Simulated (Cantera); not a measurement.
An adiabatic, constant-volume homogeneous reactor starts with 15.2 % CH₄, 17.9 % O₂, 67.0 % N₂, equivalence ratio 1.7, at 1075 K and 0.260 bar.

Model: GRI-Mech 3.0 (53 species, 325 reactions), integrated in Cantera.

Predict: time of steepest temperature rise; temperature at 2.00 s; equilibrium temperature; x(O₂) at 2.00 s; x(H₂O₂) at 2.00 s; x(CH₂O) at 2.00 s.


- time of steepest temperature rise: 1.30 s
- temperature at 2.00 s: 2594 K
- equilibrium temperature: 2594 K
- x(O₂) at 2.00 s: 0.000243 (gas-phase equilibrium 0.000243)
- x(H₂O₂) at 2.00 s: 1.70e-8 (gas-phase equilibrium 1.70e-8)
- x(CH₂O) at 2.00 s: 3.31e-9 (gas-phase equilibrium 3.31e-9)
